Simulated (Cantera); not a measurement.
Source: NASA polynomial tables (part measured, part estimated), evaluated in Cantera. Values are per mole of reaction as written; species without (g) are pure solids or liquids, kept so even where they would boil at 1 bar. VO: taken at fixed stoichiometry.

2 NO(g) + 2 V2O4 → N2(g) + 2 V2O5, with ΔH° = -429.4 kJ and ΔS° = -175.8 J/K at 300 K.

Problem. How far is the shortcut ΔG° ≈ ΔH°(300 K) − T·ΔS°(300 K) from the full temperature-dependent value at 598, 798, 998, 1198, 1398, 1598, 1798, 1998, 2198, 2398 K?

Solution. 
```csv
T (K),shortcut (kJ),full (kJ),difference (kJ),difference in log10 K,condensed phases
598,-324.3,-310.7,-13.5,1.18,"V2O4(s), V2O5(s)"
798,-289.1,-265.6,-23.5,1.54,"V2O4(s), V2O5(s)"
998,-253.9,-228.5,-25.4,1.33,"V2O4(s), V2O5(l)"
1198,-218.8,-212.0,-6.8,0.30,"V2O4(s), V2O5(l)"
1398,-183.6,-196.1,12.4,-0.46,"V2O4(s), V2O5(l)"
1598,-148.5,-180.3,31.8,-1.04,"V2O4(s), V2O5(l)"
1798,-113.3,-164.5,51.2,-1.49,"V2O4(s), V2O5(l)"
1998,-78.2,-125.5,47.4,-1.24,"V2O4(l), V2O5(l)"
2198,-43.0,-82.6,39.6,-0.94,"V2O4(l), V2O5(l)"
2398,-7.8,-38.1,30.3,-0.66,"V2O4(l), V2O5(l)"
```
The shortcut ignores heat capacities and the phase changes listed.
